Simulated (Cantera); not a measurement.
An adiabatic, constant-pressure homogeneous reactor starts with C2H4 : O2 : N2 = 2.3 : 7.89 : 29.7 (molar parts), equivalence ratio 0.87, at 1050 K and 1.00 bar.

Computed with Cantera and GRI-Mech 3.0 (53 species, 325 reactions). GRI-Mech 3.0 was tuned for natural gas; its chemistry of ethylene as a main component is partial and can be far from experiment.

### Question
Predict: time of steepest temperature rise; temperature at 0.300 s; equilibrium temperature; x(O2) at 0.300 s; x(NO) at 0.300 s; x(H) at 0.300 s; x(CO2) at 0.300 s; x(H2O2) at 0.300 s.

### Answer
time of steepest temperature rise: 35.5 ms
temperature at 0.300 s: 2599 K
equilibrium temperature: 2599 K
x(O2) at 0.300 s: 0.0318 (gas-phase equilibrium 0.0318)
x(NO) at 0.300 s: 0.0102 (gas-phase equilibrium 0.0102)
x(H) at 0.300 s: 0.00281 (gas-phase equilibrium 0.00281)
x(CO2) at 0.300 s: 0.0837 (gas-phase equilibrium 0.0837)
x(H2O2) at 0.300 s: 1.54e-7 (gas-phase equilibrium 1.54e-7)
